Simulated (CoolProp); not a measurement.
A single-stage vapour-compression cycle with the fluid: evaporating at 314.15 K (dew point), condensing at 344.15 K (bubble point), superheat 8 K, subcooling 5 K, compressor efficiency 0.75, no pressure losses. The same conditions are run with several fluids, on thermodynamics alone (safety and materials aside).

The numbers come from the reference Helmholtz-energy equation of state of each fluid (n-perfluorohexane: Gao 2022; hydrogen sulfide: Lemmon 2006; R227EA: Lemmon 2016; dimethyl ether: Wu 2011; CF3OCH3 (HFE-143m): Akasaka 2012; benzene: Thol 2012) in CoolProp.

```tsv
fluid	cooling COP	pressure ratio	discharge temperature (K)	refrigerating effect (kJ/kg)	volumetric capacity (kJ/m³)
n-perfluorohexane	6.75	2.80	344.2	…	…
hydrogen sulfide	6.09	1.84	387.0	329	15500
R227EA	…	2.11	…	77.3	4270
dimethyl ether	6.84	2.02	362.6	324	5930
CF3OCH3 (HFE-143m)	6.50	2.05	355.7	132	…
benzene	7.45	…	365.5	386	…
```

What belongs in the gaps?


- n-perfluorohexane, refrigerating effect (kJ/kg): 68.4
- n-perfluorohexane, volumetric capacity (kJ/m³): 508
- R227EA, cooling COP: 6.26
- R227EA, discharge temperature (K): 348.1
- CF3OCH3 (HFE-143m), volumetric capacity (kJ/m³): 5420
- benzene, pressure ratio: 2.99
- benzene, volumetric capacity (kJ/m³): 289

The compression ends wet for: n-perfluorohexane.
